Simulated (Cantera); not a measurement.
An adiabatic, constant-pressure homogeneous reactor starts with CH₄ : O₂ : N₂ = 1 : 0.909 : 3.42 (molar parts), equivalence ratio 2.2, at 1075 K and 8.60 bar.

Cantera simulation using GRI-Mech 3.0 (53 species, 325 reactions); the numbers are that mechanism's predictions, not measurements.

x: mole fraction; the columns are a selection and need not sum to one.

```
t (s)     T (K)    x CH₄     x O₂    x H₂O₂    x C₂H₆   x CH₂CO      x H₂
--------  -----  -------  -------  --------  --------  --------  --------
3.00e-6    1075    0.188    0.171  1.16e-11    <1e-12    <1e-12  1.34e-12
9.54e-6    1075    0.188    0.171  1.16e-10    <1e-12    <1e-12  8.15e-12
3.04e-5    1075    0.188    0.171       ___  8.21e-12    <1e-12  6.98e-11
9.65e-5    1075    0.188    0.171       ___  3.16e-10    <1e-12  8.48e-10
0.000307   1075    0.188    0.171       ___   1.66e-8    <1e-12   1.50e-8
0.000977   1075    0.188    0.171       ___   7.34e-7    <1e-12   2.49e-7
0.00311    1075    0.188    0.171       ___   5.92e-6  1.30e-11   1.61e-6
0.00988    1076    0.188    0.170       ___   3.10e-5  4.15e-10   9.88e-6
0.0314     1083    0.186    0.169       ___  0.000305   7.39e-8  0.000184
0.100      2058  2.33e-8  7.10e-9  6.15e-11    <1e-12  7.94e-12     0.200
```

Q: Fill in the missing entries.

A: 
- 3.04e-5, x H₂O₂: 1.12e-9
- 9.65e-5, x H₂O₂: 9.91e-9
- 0.000307, x H₂O₂: 6.63e-8
- 0.000977, x H₂O₂: 1.98e-7
- 0.00311, x H₂O₂: 2.88e-7
- 0.00988, x H₂O₂: 6.24e-7
- 0.0314, x H₂O₂: 4.89e-6
